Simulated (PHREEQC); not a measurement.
PHREEQC input (ion-association model, phreeqc.dat):

```
SOLUTION 1
  temp 15
  units mmol/kgw
  pH 7 charge
  Cl 46
  Mg 23
  C(4) 0.012
END
```

Output (species under 1e-10 mol/kgw left out):

```
Initial solution 1.

-----------------------------Solution composition------------------------------

	Elements           Molality       Moles

	C(4)              1.200e-05   1.200e-05
	Cl                4.600e-02   4.600e-02
	Mg                2.300e-02   2.300e-02

----------------------------Description of solution----------------------------

                                       pH  =   5.683      Charge balance
                                       pe  =   4.000
    Specific Conductance (µS/cm,  15°C)  = 3747
                        Density (g/cm³)  =   1.00095
                               Volume (L)  =   1.00124
                        Activity of water  =   0.999
                 Ionic strength (mol/kgw)  =   6.900e-02
                       Mass of water (kg)  =   1.000e+00
                 Total alkalinity (eq/kg)  =  -4.199e-16
                       Total CO2 (mol/kg)  =   1.200e-05
                       Temperature (°C)  =  15.00
                  Electrical balance (eq)  =   4.607e-16
 Percent error, 100*(Cat-|An|)/(Cat+|An|)  =   0.00
                               Iterations  =   7
                                  Total H  = 1.110124e+02
                                  Total O  = 5.550624e+01

----------------------------Distribution of species----------------------------

                                               Log       Log       Log    mole V
   Species          Molality    Activity  Molality  Activity     Gamma  cm³/mol

   H+              2.464e-06   2.076e-06    -5.608    -5.683    -0.074      0.00
   OH-             2.756e-09   2.182e-09    -8.560    -8.661    -0.101     -4.35
   H2O             5.551e+01   9.988e-01     1.744    -0.001     0.000     18.03
C(4)          1.200e-05
   CO2             9.548e-06   9.701e-06    -5.020    -5.013     0.007     33.93
   HCO3-           2.189e-06   1.779e-06    -5.660    -5.750    -0.090     24.15
   MgHCO3+         2.626e-07   2.095e-07    -6.581    -6.679    -0.098      5.28
   MgCO3           2.680e-10   2.722e-10    -9.572    -9.565     0.007    -17.08
Cl            4.600e-02
   Cl-             4.600e-02   3.660e-02    -1.337    -1.437    -0.099     17.88
Mg            2.300e-02
   Mg+2            2.300e-02   1.041e-02    -1.638    -1.983    -0.344    -20.90
   MgHCO3+         2.626e-07   2.095e-07    -6.581    -6.679    -0.098      5.28
   MgOH+           8.679e-09   7.144e-09    -8.062    -8.146    -0.085     (0)
   MgCO3           2.680e-10   2.722e-10    -9.572    -9.565     0.007    -17.08

------------------------------Saturation indices-------------------------------

  Phase               SI** log IAP   log K(288 K,   1 atm)

  CO2(g)           -3.67     -5.01   -1.34  CO2
  H2(g)           -19.40    -22.47   -3.07  H2
  H2O(g)           -1.77     -0.00    1.77  H2O
  O2(g)           -47.97    -50.78   -2.81  O2

**For a gas, SI = log10(fugacity). Fugacity = pressure * phi / 1 atm.
  For ideal gases, phi = 1.
```

This is a speciation only: nothing precipitates in the calculation. Rows of some solids may be left out of the saturation table. The pe isn't typed and stays at its default of 4, so the indices of metals, sulfur and redox gases mean little. Solids whose constants lack an enthalpy keep their 25 °C log K in the table.
